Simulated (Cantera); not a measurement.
# Reactions in the system K-N-O-S

Source: NASA polynomial tables (part measured, part estimated), evaluated in Cantera. Values are per mole of reaction as written; species without (g) are pure solids or liquids, kept so even where they would boil at 1 bar.

3 K₂SO₄ ⇌ 3 S + 4 O₃(g) + 6 K

| T (K) | ΔH° (kJ) | ΔS° (J/K) | ΔG° (kJ) | log10 K | condensed phases |
|---|---|---|---|---|---|
| 350 | 4894.9 | 956.8 | 4560.0 | -680.53 | K₂SO₄(s), S(s), K(l) |
| 425 | 4902.4 | 976.1 | 4487.5 | -551.53 | K₂SO₄(s), S(l), K(l) |
| 500 | 4904.2 | 980.0 | 4414.1 | -461.13 | K₂SO₄(s), S(l), K(l) |
| 575 | 4904.2 | 980.2 | 4340.6 | -394.31 | K₂SO₄(s), S(l), K(l) |
| 650 | 4901.6 | 975.9 | 4267.2 | -342.91 | K₂SO₄(s), S(l), K(l) |
| 725 | 4896.2 | 968.1 | 4194.3 | -302.19 | K₂SO₄(s), S(l), K(l) |
| 800 | 4888.7 | 958.3 | 4122.1 | -269.14 | K₂SO₄(s), S(l), K(l) |
| 875 | 4855.6 | 919.3 | 4051.1 | -241.83 | K₂SO₄(s), S(l), K(l) |
| 950 | 4850.9 | 914.3 | 3982.4 | -218.96 | K₂SO₄(s), S(l), K(l) |
| 1025 | 4845.0 | 908.3 | 3914.0 | -199.46 | K₂SO₄(s), S(l), K(l) |

K₂SO₄ + 2 N(g) ⇌ 2 NO₂(g) + 2 K + S

```csv
T (K),ΔH° (kJ),ΔS° (J/K),ΔG° (kJ),log10 K,condensed phases
350,564.6,170.8,504.8,-75.33,"K₂SO₄(s), K(l), S(s)"
425,565.6,173.6,491.9,-60.45,"K₂SO₄(s), K(l), S(l)"
500,564.9,171.9,478.9,-50.03,"K₂SO₄(s), K(l), S(l)"
575,563.6,169.6,466.1,-42.34,"K₂SO₄(s), K(l), S(l)"
650,561.5,166.2,453.5,-36.44,"K₂SO₄(s), K(l), S(l)"
725,558.7,162.0,441.2,-31.79,"K₂SO₄(s), K(l), S(l)"
800,555.2,157.4,429.2,-28.02,"K₂SO₄(s), K(l), S(l)"
875,543.2,143.4,417.8,-24.94,"K₂SO₄(s), K(l), S(l)"
950,540.9,140.8,407.1,-22.38,"K₂SO₄(s), K(l), S(l)"
1025,538.1,138.0,396.6,-20.21,"K₂SO₄(s), K(l), S(l)"
```
